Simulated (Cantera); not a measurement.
Equilibrium for silicon oxide and oxynitride deposition: HMDSO + CO₂

Feed: 1 mol HMDSO, a varied amount of CO₂, at 13.3 mbar.

Equilibrium computed with Cantera from the NASA thermochemical tables; the gas is ideal and each condensed phase is pure. Candidate condensed phases: C, C₆H₆, C₇H₈, C₈H₁₈, H₂O, Si, SiC, SiO₂; 123 gas species. The feed counts by its element totals alone. Mutual solubility and eutectic melting of coexisting phases are not modelled. The tables hold silica as quartz up to 1696 K and as liquid above; real silica turns to tridymite and cristobalite and melts near 1996 K. Rates play no part.

Stable condensed phases:

```
T in K \ n(CO₂) in mol
         0.14 0.27 0.49 0.92  1.7  3.2    6   11   21
   1975     A    A    A    A    A    B    B    C    C
   1875     A    A    A    A    A    B    B    C    C
   1775     A    A    A    A    A    B    B    C    C
   1675     A    A    A    A    A    B    B    C    C
   1575     A    A    A    A    A    B    D    C    C
   1475     A    A    A    A    A    D    D    C    C
   1375     A    A    A    E    E    F    F    C    C
   1275     E    E    E    E    F    F    F    C    C
   1175     E    E    E    E    F    F    F    C    C
   1075     E    E    E    E    F    F    F    C    C
    975     E    E    E    E    F    F    F    C    C
    875     E    E    E    E    F    F    F    C    C
    775     E    E    E    E    F    F    F    F    F
```

A: C + SiC; B: SiC; C: SiO₂; D: SiC + SiO₂; E: C + SiC + SiO₂; F: C + SiO₂.
